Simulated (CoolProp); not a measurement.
A single-stage vapour-compression cycle with the fluid: evaporating at 276.15 K (dew point), condensing at 323.15 K (bubble point), superheat 2 K, subcooling 0 K, compressor efficiency 0.9, no pressure losses. The same conditions are run with several fluids, on thermodynamics alone (safety and materials aside).

Values from CoolProp's reference Helmholtz-energy equation of state of each fluid (n-perfluoropentane: Gao 2022; isopentane: Lemmon 2006; R236EA: Rui 2013; R124: de Vries 1995; R1224YDZ: Akasaka 2023; acetone: Lemmon 2006).

Q: Rank n-perfluoropentane, isopentane, R236EA, R124, R1224YDZ, acetone by cooling COP, highest first.

A: acetone (4.65), isopentane (4.30), R1224YDZ (4.24), R124 (4.08), R236EA (4.05), n-perfluoropentane (3.44)

| fluid | pressure ratio | discharge temperature (K) | refrigerating effect (kJ/kg) | volumetric capacity (kJ/m³) |
|---|---|---|---|---|
| n-perfluoropentane | 5.92 | 323.1 | 50.1 | 221 |
| isopentane | 5.23 | 323.1 | 257 | 322 |
| R236EA | 5.12 | 323.1 | 109 | 664 |
| R124 | 4.26 | 325.1 | 106 | 1220 |
| R1224YDZ | 5.28 | 323.1 | 122 | 510 |
| acetone | 7.53 | 354.4 | 457 | 127 |

The compression ends wet for: n-perfluoropentane; isopentane; R236EA; R1224YDZ.
